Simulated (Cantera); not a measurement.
What does this Cantera script print?

```python
import numpy as np
import cantera as ct

gas_names = [...]  # 58 gases of nasa_gas.yaml made of F, H, N, O, Si
cond_names = """
    H2O(s) H2O(L) Si(cr) Si(L) SiO2(Lqz) SiO2(hqz) SiO2(L) Si2N2O(s) Si3N4(a)
""".split()


# ... load() reads the species with a 1 bar reference pressure and builds the phases ...
atoms = {
    'Si3N4': {'Si': 3, 'N': 4},
    'H2O': {'H': 2, 'O': 1},
    'N2': {'N': 2},
    'F2': {'F': 2},
}
top_T = {'Si2N2O(s)': 2100, 'Si3N4(a)': 2400}  # K; cautious upper limits of use, not melting points


# ... equilibrate(T, P, feed) seeds the gas with the atoms and calls Mixture.equilibrate('TP', solver="vcs", rtol=1e-11, max_steps=5000) ...
results = []
P = 1900  # Pa
for T in [1325, 1375, 1425, 1475, 1525, 1575, 1625, 1675, 1725, 1775, 1825, 1875, 1925, 1975]:
    for m in [0.5, 0.79, 1.2, 1.9, 3, 4.7, 7.3, 11, 18]:
        feed = {'Si3N4': 1, 'H2O': m, 'N2': 45, 'F2': 1.6}  # mol
        mix = equilibrate(T, P, feed)
        results.append((T, P, feed, dict(zip(mix.species_names, mix.species_moles))))

for T, P, feed, n in results:
    print(f"{T:7g} {feed['H2O']:10.4g}  " + (" + ".join(c for c in cond_names if n.get(c, 0) > 1e-12) or "gas only"))
```

Result:

```
   1325        0.5  Si2N2O(s) + Si3N4(a)
   1325       0.79  Si2N2O(s) + Si3N4(a)
   1325        1.2  SiO2(hqz) + Si2N2O(s)
   1325        1.9  SiO2(hqz) + Si2N2O(s)
   1325          3  SiO2(hqz) + Si2N2O(s)
   1325        4.7  SiO2(hqz)
   1325        7.3  SiO2(hqz)
   1325         11  SiO2(hqz)
   1325         18  SiO2(hqz)
   1375        0.5  Si2N2O(s) + Si3N4(a)
   1375       0.79  Si2N2O(s) + Si3N4(a)
   1375        1.2  SiO2(hqz) + Si2N2O(s)
   1375        1.9  SiO2(hqz) + Si2N2O(s)
   1375          3  SiO2(hqz) + Si2N2O(s)
   1375        4.7  SiO2(hqz)
   1375        7.3  SiO2(hqz)
   1375         11  SiO2(hqz)
   1375         18  SiO2(hqz)
   1425        0.5  Si2N2O(s) + Si3N4(a)
   1425       0.79  Si2N2O(s) + Si3N4(a)
   1425        1.2  SiO2(hqz) + Si2N2O(s)
   1425        1.9  SiO2(hqz) + Si2N2O(s)
   1425          3  SiO2(hqz) + Si2N2O(s)
   1425        4.7  SiO2(hqz)
   1425        7.3  SiO2(hqz)
   1425         11  SiO2(hqz)
   1425         18  SiO2(hqz)
   1475        0.5  Si2N2O(s) + Si3N4(a)
   1475       0.79  Si2N2O(s) + Si3N4(a)
   1475        1.2  SiO2(hqz) + Si2N2O(s)
   1475        1.9  SiO2(hqz) + Si2N2O(s)
   1475          3  SiO2(hqz) + Si2N2O(s)
   1475        4.7  SiO2(hqz)
   1475        7.3  SiO2(hqz)
   1475         11  SiO2(hqz)
   1475         18  SiO2(hqz)
   1525        0.5  Si2N2O(s) + Si3N4(a)
   1525       0.79  Si2N2O(s) + Si3N4(a)
   1525        1.2  SiO2(hqz) + Si2N2O(s)
   1525        1.9  SiO2(hqz) + Si2N2O(s)
   1525          3  SiO2(hqz) + Si2N2O(s)
   1525        4.7  SiO2(hqz)
   1525        7.3  SiO2(hqz)
   1525         11  SiO2(hqz)
   1525         18  SiO2(hqz)
   1575        0.5  Si2N2O(s) + Si3N4(a)
   1575       0.79  Si2N2O(s) + Si3N4(a)
   1575        1.2  SiO2(hqz) + Si2N2O(s)
   1575        1.9  SiO2(hqz) + Si2N2O(s)
   1575          3  SiO2(hqz) + Si2N2O(s)
   1575        4.7  SiO2(hqz)
   1575        7.3  SiO2(hqz)
   1575         11  SiO2(hqz)
   1575         18  SiO2(hqz)
   1625        0.5  Si2N2O(s) + Si3N4(a)
   1625       0.79  Si2N2O(s) + Si3N4(a)
   1625        1.2  Si2N2O(s)
   1625        1.9  SiO2(hqz) + Si2N2O(s)
   1625          3  SiO2(hqz) + Si2N2O(s)
   1625        4.7  SiO2(hqz)
   1625        7.3  SiO2(hqz)
   1625         11  SiO2(hqz)
   1625         18  SiO2(hqz)
   1675        0.5  Si2N2O(s) + Si3N4(a)
   1675       0.79  Si2N2O(s) + Si3N4(a)
   1675        1.2  Si2N2O(s)
   1675        1.9  SiO2(hqz) + Si2N2O(s)
   1675          3  SiO2(hqz)
   1675        4.7  SiO2(hqz)
   1675        7.3  SiO2(hqz)
   1675         11  SiO2(hqz)
   1675         18  SiO2(hqz)
   1725        0.5  Si2N2O(s) + Si3N4(a)
   1725       0.79  Si2N2O(s) + Si3N4(a)
   1725        1.2  Si2N2O(s)
   1725        1.9  Si2N2O(s)
   1725          3  SiO2(L)
   1725        4.7  SiO2(L)
   1725        7.3  SiO2(L)
   1725         11  SiO2(L)
   1725         18  SiO2(L)
   1775        0.5  Si2N2O(s) + Si3N4(a)
   1775       0.79  Si2N2O(s) + Si3N4(a)
   1775        1.2  Si2N2O(s)
   1775        1.9  Si2N2O(s)
   1775          3  SiO2(L)
   1775        4.7  SiO2(L)
   1775        7.3  SiO2(L)
   1775         11  SiO2(L)
   1775         18  SiO2(L)
   1825        0.5  Si3N4(a)
   1825       0.79  Si3N4(a)
   1825        1.2  Si2N2O(s) + Si3N4(a)
   1825        1.9  gas only
   1825          3  SiO2(L)
   1825        4.7  SiO2(L)
   1825        7.3  SiO2(L)
   1825         11  SiO2(L)
   1825         18  SiO2(L)
   1875        0.5  Si(L)
   1875       0.79  Si(L)
   1875        1.2  Si(L)
   1875        1.9  gas only
   1875          3  SiO2(L)
   1875        4.7  SiO2(L)
   1875        7.3  SiO2(L)
   1875         11  SiO2(L)
   1875         18  SiO2(L)
   1925        0.5  Si(L)
   1925       0.79  Si(L)
   1925        1.2  Si(L)
   1925        1.9  gas only
   1925          3  SiO2(L)
   1925        4.7  SiO2(L)
   1925        7.3  SiO2(L)
   1925         11  SiO2(L)
   1925         18  SiO2(L)
   1975        0.5  Si(L)
   1975       0.79  Si(L)
   1975        1.2  Si(L)
   1975        1.9  gas only
   1975          3  SiO2(L)
   1975        4.7  SiO2(L)
   1975        7.3  SiO2(L)
   1975         11  SiO2(L)
   1975         18  SiO2(L)
```

Cantera equilibrium calculation (NASA polynomials, part measured and part estimated; ideal gas, pure solids and liquids). Mutual solubility and eutectic melting of coexisting phases are not modelled. The tables' values for SiF2, SiF3 are old estimates. The tables hold silica as quartz up to 1696 K and as liquid above; real silica turns to tridymite and cristobalite and melts near 1996 K.
